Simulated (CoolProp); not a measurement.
The fluid at 425.01 K and 4.32 MPa is throttled through a valve to 2.37 MPa with no heat exchange. The same conditions are run with several fluids, on thermodynamics alone (safety and materials aside).

Values from CoolProp's reference Helmholtz-energy equation of state of each fluid (R1336mzz(Z): McLinden 2020; the fluoroketone C6F12O (FK-5-1-12): McLinden 2015; n-dodecane: Lemmon 2004; R1233zd(E): Akasaka 2022; neopentane: Lemmon 2006).

| fluid | temperature change (K) | final phase | final density (kg/m³) |
|---|---|---|---|
| R1336mzz(Z) | -2.2 | liquid | ___ |
| the fluoroketone C6F12O (FK-5-1-12) | -1.4 | liquid | 1120 |
| n-dodecane | +0.6 | liquid | ___ |
| R1233zd(E) | ___ | two-phase, vapour fraction 0.133 | 533 |
| neopentane | -9.9 | two-phase, vapour fraction 0.168 | 249 |

Task: Some entries are withheld; supply them.

Result: 
- R1336mzz(Z), final density (kg/m³): 920
- n-dodecane, final density (kg/m³): 653
- R1233zd(E), temperature change (K): -10.2
